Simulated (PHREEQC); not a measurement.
# Alkaline etch or developer with buffer

Solution A (0.17 mol/kgw TMAH and 0.0019 mol/kgw CO2) is mixed with solution B (0.0013 mol/kgw KH2PO4, 4.8e-05 mol/kgw NaF and 0.0031 mol/kgw NaCl) at 25 °C; shares are by mass of water, 1 kg in all. Oxygen is held at 0.21 atm. CO2 from the air is kept out. Only these solids could form: Halite, Sylvite.

The series has 11 steps of share of solution B, from 0 to 1.

Computed with PHREEQC (ion-association model, phreeqc.dat).

Question: Between which two steps does the pH jump most, and from what to what?

Answer: Between share of solution B = 0.9 and 1: from 12.10 to 5.06.

(CH3)4N+ isn't in the database: it is added as a free cation with an ion size of 4 Å.
